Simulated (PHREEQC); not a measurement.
PHREEQC input (Pitzer model, pitzer.dat):

```
SOLUTION 1
  temp 25
  units mol/kgw
  pH 7 charge
  Na 2.9
  S(6) 0.079
END
```

Output (species under 1e-08 mol/kgw left out):

```
Initial solution 1.

-----------------------------Solution composition------------------------------

	Elements           Molality       Moles

	Na                2.900e+00   2.900e+00
	S(6)              7.900e-02   7.900e-02

----------------------------Description of solution----------------------------

                                       pH  =  14.402      Charge balance
                                       pe  =   4.000
    Specific Conductance (µS/cm,  25°C)  = 319938
                        Density (g/cm³)  =   1.11182
                               Volume (L)  =   1.00817
                        Activity of water  =   0.896
                 Ionic strength (mol/kgw)  =   2.979e+00
                       Mass of water (kg)  =   1.000e+00
                 Total alkalinity (eq/kg)  =   2.742e+00
                       Temperature (°C)  =  25.00
                  Electrical balance (eq)  =  -4.993e-10
 Percent error, 100*(Cat-|An|)/(Cat+|An|)  =  -0.00
                               Iterations  =  17
                         Gamma iterations  =   5
                      Osmotic coefficient  =   1.06777
                         Density of water  =   0.99704
                                  Total H  = 1.137544e+02
                                  Total O  = 5.856422e+01

----------------------------Distribution of species----------------------------

                                                    MacInnes  MacInnes
                                MacInnes       Log       Log       Log    mole V
   Species          Molality    Activity  Molality  Activity     Gamma  cm³/mol

   OH-             2.742e+00   2.289e+00     0.438     0.360    -0.078      0.74
   H2O             5.551e+01   8.958e-01     1.744    -0.048     0.000     18.07
Na            2.900e+00
   Na+             2.900e+00   1.974e+00     0.462     0.295    -0.167      0.47
S(6)          7.900e-02
   SO4-2           7.900e-02   2.335e-03    -1.102    -2.632    -1.529     22.82

------------------------------Saturation indices-------------------------------

  Phase               SI** log IAP   log K(298 K,   1 atm)

  H2O(g)           -1.55     -0.05    1.50  H2O
  Mirabilite       -1.28     -2.52   -1.24  Na2SO4:10H2O
  Thenardite       -1.74     -2.04   -0.30  Na2SO4

**For a gas, SI = log10(fugacity). Fugacity = pressure * phi / 1 atm.
  For ideal gases, phi = 1.
```

No solid was allowed to form. Complexes and solids missing from the database can't appear. In brines, pH and single-ion activities rest on the MacInnes convention. Rows of some solids may be left out of the saturation table. The pe isn't typed and stays at its default of 4, so the indices of metals, sulfur and redox gases mean little.
